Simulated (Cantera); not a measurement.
Standard-state values (1 bar) from the NASA 1993 polynomials, evaluated with Cantera. Values are per mole of reaction as written; species without (g) are pure solids or liquids, kept so even where they would boil at 1 bar.

Task: Between 1950 and 2400 K, where is each reaction favourable under standard conditions?
- 3 CaF₂ + 4 NO(g) → 2 NF₃(g) + 2 NO₂(g) + 3 Ca(g)

Result: 
- 3 CaF₂ + 4 NO(g) → 2 NF₃(g) + 2 NO₂(g) + 3 Ca(g): ΔG° is 3008 kJ at 1950 K and 2925 kJ at 2400 K; it stays positive (K < 1). ΔH° is 3346 kJ and ΔS° 175 J/K at 2400 K.
